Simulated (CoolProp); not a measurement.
A single-stage vapour-compression cycle with R1234ze(E): evaporating at 243.15 K (dew point), condensing at 264.15 K (bubble point), superheat 8 K, subcooling 0 K, compressor efficiency 0.8, no pressure losses. Each further row changes one setting.

Values from CoolProp's reference Helmholtz-energy equation of state, Thol 2016.

```
case                              cooling COP  pressure ratio  discharge temperature (K)  refrigerating effect (kJ/kg)  volumetric capacity (kJ/m³)
--------------------------------  -----------  --------------  -------------------------  ----------------------------  ---------------------------
as stated                                8.54            2.51                      279.0                           181                          621
evaporating temperature 248.15 K         11.7            1.98                      277.0                           185                          791
condensing temperature 259.15 K          11.4            2.05                      272.7                           188                          643
subcooling 5 K                           8.85            2.51                      279.0                           188                          643
superheat 18 K                           8.56            2.51                      289.4                           190                          622
compressor efficiency 0.7                7.47            2.51                      282.4                           181                          621
```
